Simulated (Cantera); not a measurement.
A closed system holds: 1 mol SiCl₄, 5.3 mol N₂O, 56 mol H₂.

Equilibrium computed with Cantera from the NASA thermochemical tables; the gas is ideal and each condensed phase is pure. Candidate condensed phases: H₂O, NH₄Cl, Si, SiO₂, Si₂N₂O, Si₃N₄; 47 gas species. The tables' values for SiCl₃ are old estimates. The tables hold silica as quartz up to 1696 K and as liquid above; real silica turns to tridymite and cristobalite and melts near 1996 K. Kinetics and transport are ignored.

Q: What condenses at these points (T in K, P in Pa): (1623, 5); (2073, 17); (1923, 2400); (1173, 710); (873, 29000)?

A: 
```csv
T (K),P in Pa,condensed phases,Si condensed (%)
1623,5,SiO₂,27.6
2073,17,gas only,0.0
1923,2400,SiO₂,31.2
1173,710,SiO₂,100.0
873,29000,SiO₂,100.0
```
